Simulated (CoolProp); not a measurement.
A simple Rankine cycle with isopentane: condensing at 293.15 K, boiler at 0.598 MPa, turbine inlet 499 K, turbine efficiency 0.9, pump efficiency 0.8, no recuperator. Each further row changes one setting.

Values from CoolProp's reference Helmholtz-energy equation of state, Lemmon 2006. It is a short technical equation, of lower accuracy than the large ones.

```tsv
case	thermal efficiency (%)	net work (kJ/kg)	heat in (kJ/kg)	turbine exit temperature (K)	volume ratio over the turbine
as stated	12.6	97.7	774	455.4	7.42
condensing temperature 285.15 K	14.1	___	792	___	9.93
boiler pressure 0.419 MPa	10.6	82.2	777	463.3	5.21
turbine efficiency 0.8	11.2	86.7	774	___	___
```

Question: Some entries are withheld; supply them.

Answer: 
- condensing temperature 285.15 K, net work (kJ/kg): 112
- condensing temperature 285.15 K, turbine exit temperature (K): 449.3
- turbine efficiency 0.8, turbine exit temperature (K): 460.1
- turbine efficiency 0.8, volume ratio over the turbine: 7.49
